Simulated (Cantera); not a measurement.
Charge: 1 mol SiO2, 0.024 mol C, a varied amount of H2, at 1.00 bar.

Method: chemical equilibrium by Gibbs-energy minimisation in Cantera with the NASA 1993 tables (ideal gas, pure condensed phases). Candidate condensed phases: C, C6H6, C7H8, C8H18, H2O, Si, SiC, SiO2; 123 gas species. Mutual solubility and eutectic melting of coexisting phases are not modelled. The tables hold silica as quartz up to 1696 K and as liquid above; real silica turns to tridymite and cristobalite and melts near 1996 K. Kinetics and transport are ignored.

Problem. What condenses at these points (T in K, n(H2) in mol): (1873, 1.7); (1823, 0.5); (1923, 0.4); (2048, 0.75); (1773, 1.7)?

Solution. 
```json
[
 {"T (K)": "1873", "n(H2) in mol": "1.7", "condensed phases": "SiO2", "Si condensed (%)": "97.5"},
 {"T (K)": "1823", "n(H2) in mol": "0.5", "condensed phases": "SiC + SiO2", "Si condensed (%)": "98.4"},
 {"T (K)": "1923", "n(H2) in mol": "0.4", "condensed phases": "SiO2", "Si condensed (%)": "97.6"},
 {"T (K)": "2048", "n(H2) in mol": "0.75", "condensed phases": "SiO2", "Si condensed (%)": "97.3"},
 {"T (K)": "1773", "n(H2) in mol": "1.7", "condensed phases": "SiO2", "Si condensed (%)": "97.6"}
]
```
